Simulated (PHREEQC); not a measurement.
**Spent oxide etchant (model solution)**

Dissolve 0.054 mol HF, 0.00068 mol H2SiF6 and 7.9e-05 mol H3PO4 per kg of water at 25 °C. It is in equilibrium with CO2 at log p = -2 (atm). Otherwise closed; pH follows from the charge balance.

All values are PHREEQC results (ion-association model, phreeqc.dat), not measurements.

This is a speciation only: nothing precipitates in the calculation.

Q: Predict the pH.

A: pH 2.17.

Q: In which forms is P present?

A: H2PO4- 52 %, H3PO4 48 % of the P.

SiF6-2 is the database's only silicon fluoride.
